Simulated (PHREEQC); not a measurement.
Part of a PHREEQC output (ion-association model, phreeqc.dat) (species under 1e-09 mol/kgw left out):

```
Initial solution 1.

-----------------------------Solution composition------------------------------

	Elements           Molality       Moles

	B                 8.000e-05   8.000e-05
	K                 1.260e-02   1.260e-02
	N(-3)             1.300e-03   1.300e-03
	P                 4.200e-03   4.200e-03
	S(-2)             1.300e-03   1.300e-03

----------------------------Description of solution----------------------------

                                       pH  =  11.276      Charge balance
                                       pe  =   4.000
    Specific Conductance (µS/cm,  25°C)  = 1719
                        Density (g/cm³)  =   0.99787
                               Volume (L)  =   1.00314
                        Activity of water  =   1.000
                 Ionic strength (mol/kgw)  =   1.796e-02
                       Mass of water (kg)  =   1.000e+00
                 Total alkalinity (eq/kg)  =   9.700e-03
                       Temperature (°C)  =  25.00
                  Electrical balance (eq)  =  -1.828e-17
 Percent error, 100*(Cat-|An|)/(Cat+|An|)  =  -0.00
                               Iterations  =  10
                                  Total H  = 1.110236e+02
                                  Total O  = 5.552545e+01

----------------------------Distribution of species----------------------------

                                               Log       Log       Log    mole V
   Species          Molality    Activity  Molality  Activity     Gamma  cm³/mol

   OH-             2.191e-03   1.912e-03    -2.659    -2.719    -0.059     -3.99
   H2O             5.551e+01   9.996e-01     1.744    -0.000     0.000     18.07
B             8.000e-05
   H2BO3-          7.936e-05   6.952e-05    -4.100    -4.158    -0.058     (0)
   H3BO3           6.367e-07   6.393e-07    -6.196    -6.194     0.002     39.23
K             1.260e-02
   K+              1.255e-02   1.096e-02    -1.901    -1.960    -0.059      9.10
   KHPO4-          5.136e-05   4.523e-05    -4.289    -4.345    -0.055     38.23
N(-3)         1.300e-03
   NH3             1.286e-03   1.292e-03    -2.891    -2.889     0.002     24.42
   NH4+            1.382e-05   1.199e-05    -4.860    -4.921    -0.062     18.05
P             4.200e-03
   HPO4-2          3.547e-03   2.117e-03    -2.450    -2.674    -0.224      7.10
   PO4-3           6.014e-04   1.804e-04    -3.221    -3.744    -0.523    -22.39
   KHPO4-          5.136e-05   4.523e-05    -4.289    -4.345    -0.055     38.23
   H2PO4-          2.049e-07   1.805e-07    -6.688    -6.744    -0.055     33.32
S(-2)         1.300e-03
   HS-             1.258e-03   1.098e-03    -2.900    -2.960    -0.059     20.70
   S-2             4.197e-05   2.505e-05    -4.377    -4.601    -0.224     (0)
   H2S             5.058e-08   5.079e-08    -7.296    -7.294     0.002     37.16

------------------------------Saturation indices-------------------------------

  Phase               SI** log IAP   log K(298 K,   1 atm)

  H2(g)           -30.60    -33.70   -3.10  H2
  H2O(g)           -1.50     -0.00    1.50  H2O
  H2S(g)           -6.24    -14.24   -7.99  H2S
  NH3(g)           -4.69     -2.89    1.80  NH3
  O2(g)           -22.08    -24.97   -2.89  O2
  Sulfur           18.38     23.26    4.88  S

**For a gas, SI = log10(fugacity). Fugacity = pressure * phi / 1 atm.
  For ideal gases, phi = 1.
```

Question: What share of the P does its main species hold, and what mean charge does dissolved P carry?

Answer: HPO4-2 holds 84 % of the P; over all its species the charge per P is -2.13.

No solid was allowed to form. Rows of some solids may be left out of the saturation table. The pe isn't typed and stays at its default of 4, so the indices of metals, sulfur and redox gases mean little.
